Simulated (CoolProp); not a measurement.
A single-stage vapour-compression cycle with the fluid: evaporating at 226.15 K (dew point), condensing at 287.15 K (bubble point), superheat 10 K, subcooling 8 K, compressor efficiency 0.7, no pressure losses. The same conditions are run with several fluids, on thermodynamics alone (safety and materials aside).

Values from CoolProp's reference Helmholtz-energy equation of state of each fluid (carbonyl sulfide: Lemmon 2006; 1-butene: Lemmon 2005; R143a: Lemmon and Jacobsen 2000; R142b: Lemmon 2006; R1234ze(E): Thol 2016; n-perfluorobutane: Gao 2022).

| fluid | cooling COP | pressure ratio | discharge temperature (K) | refrigerating effect (kJ/kg) | volumetric capacity (kJ/m³) |
|---|---|---|---|---|---|
| carbonyl sulfide | 2.08 | 8.25 | 410.6 | 248 | 912 |
| 1-butene | 2.19 | 14.2 | 340.9 | 329 | 141 |
| R143a | 2.05 | 9.14 | 333.2 | 160 | 732 |
| R142b | 2.18 | 14.8 | 344.7 | 186 | 155 |
| R1234ze(E) | 2.12 | 14.1 | 325.5 | 151 | 221 |
| n-perfluorobutane | 1.81 | 17.6 | 287.2 | 61.9 | 79.5 |

The compression ends wet for: n-perfluorobutane.
